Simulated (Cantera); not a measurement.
A freely propagating, adiabatic, planar premixed flame of C2H6 : O2 : N2 = 1 : 2.69 : 10.5 (molar parts), equivalence ratio 1.3, unburnt at 348 K and 220000 Pa; mixture-averaged transport, grid criteria slope 0.08 and curve 0.16, no radiation.

Detailed kinetics in Cantera: GRI-Mech 3.0 (53 species, 325 reactions). Burning velocities carry a grid error of a few per cent, more on coarse grids.

### Question
What does this change do: 0.68 parts H2 added?

### Answer
```json
[
 {"quantity": "laminar burning velocity", "before": "32.9 cm/s", "after": "26.8 cm/s"},
 {"quantity": "thermal thickness", "before": "0.233 mm", "after": "0.296 mm"},
 {"quantity": "peak x(C2H)", "before": "2.96e-6", "after": "1.89e-6"},
 {"quantity": "peak x(H)", "before": "0.00587", "after": "0.00329"},
 {"quantity": "peak x(HCN)", "before": "2.71e-5", "after": "4.09e-5"}
]
```
